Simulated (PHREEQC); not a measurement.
PHREEQC input (ion-association model, phreeqc.dat):

```
SOLUTION 1
  temp 25
  units mol/kgw
  pH 7 charge
  Cl 0.0104
  Ca 0.0052
  P 0.048
  Na 0.096
END
```

Output (species under 1e-10 mol/kgw left out):

```
Initial solution 1.

-----------------------------Solution composition------------------------------

	Elements           Molality       Moles

	Ca                5.200e-03   5.200e-03
	Cl                1.040e-02   1.040e-02
	Na                9.600e-02   9.600e-02
	P                 4.800e-02   4.800e-02

----------------------------Description of solution----------------------------

                                       pH  =   8.265      Charge balance
                                       pe  =   4.000
    Specific Conductance (µS/cm,  25°C)  = 7311
                        Density (g/cm³)  =   1.00386
                               Volume (L)  =   1.00352
                        Activity of water  =   0.997
                 Ionic strength (mol/kgw)  =   1.365e-01
                       Mass of water (kg)  =   1.000e+00
                 Total alkalinity (eq/kg)  =   4.800e-02
                       Temperature (°C)  =  25.00
                  Electrical balance (eq)  =  -1.498e-16
 Percent error, 100*(Cat-|An|)/(Cat+|An|)  =  -0.00
                               Iterations  =  10
                                  Total H  = 1.110604e+02
                                  Total O  = 5.569822e+01

----------------------------Distribution of species----------------------------

                                               Log       Log       Log    mole V
   Species          Molality    Activity  Molality  Activity     Gamma  cm³/mol

   OH-             2.519e-06   1.857e-06    -5.599    -5.731    -0.132     -3.64
   H+              6.687e-09   5.435e-09    -8.175    -8.265    -0.090      0.00
   H2O             5.551e+01   9.974e-01     1.744    -0.001     0.000     18.07
Ca            5.200e-03
   CaHPO4          2.628e-03   2.712e-03    -2.580    -2.567     0.014     (0)
   CaPO4-          1.534e-03   1.181e-03    -2.814    -2.928    -0.114     (0)
   Ca+2            1.023e-03   3.659e-04    -2.990    -3.437    -0.447    -17.34
   CaH2PO4+        1.440e-05   1.108e-05    -4.842    -4.955    -0.114     (0)
   CaOH+           1.458e-08   1.114e-08    -7.836    -7.953    -0.117     (0)
Cl            1.040e-02
   Cl-             1.040e-02   7.737e-03    -1.983    -2.111    -0.128     18.39
Na            9.600e-02
   Na+             9.354e-02   7.181e-02    -1.029    -1.144    -0.115     -1.03
   NaHPO4-         2.460e-03   1.893e-03    -2.609    -2.723    -0.114     43.32
P             4.800e-02
   HPO4-2          3.981e-02   1.352e-02    -1.400    -1.869    -0.469      7.99
   CaHPO4          2.628e-03   2.712e-03    -2.580    -2.567     0.014     (0)
   NaHPO4-         2.460e-03   1.893e-03    -2.609    -2.723    -0.114     43.32
   H2PO4-          1.538e-03   1.183e-03    -2.813    -2.927    -0.114     33.68
   CaPO4-          1.534e-03   1.181e-03    -2.814    -2.928    -0.114     (0)
   PO4-3           1.554e-05   1.121e-06    -4.809    -5.950    -1.142    -20.51
   CaH2PO4+        1.440e-05   1.108e-05    -4.842    -4.955    -0.114     (0)
   H3PO4           9.177e-10   9.470e-10    -9.037    -9.024     0.014     47.41

------------------------------Saturation indices-------------------------------

  Phase               SI** log IAP   log K(298 K,   1 atm)

  H2(g)           -24.58    -27.68   -3.10  H2
  H2O(g)           -1.50     -0.00    1.50  H2O
  Halite           -4.83     -3.26    1.57  NaCl
  Hydroxyapatite   13.69     10.27   -3.42  Ca5(PO4)3OH
  O2(g)           -34.13    -37.02   -2.89  O2

**For a gas, SI = log10(fugacity). Fugacity = pressure * phi / 1 atm.
  For ideal gases, phi = 1.
```

No solid was allowed to form. Examples of supersaturated solids here: Hydroxyapatite. Others may be too. Species that the database lacks are ignored. Rows of some solids may be left out of the saturation table. The pe isn't typed and stays at its default of 4, so the indices of metals, sulfur and redox gases mean little. The printed conductance leaves out ions that have no diffusion coefficient in the database.
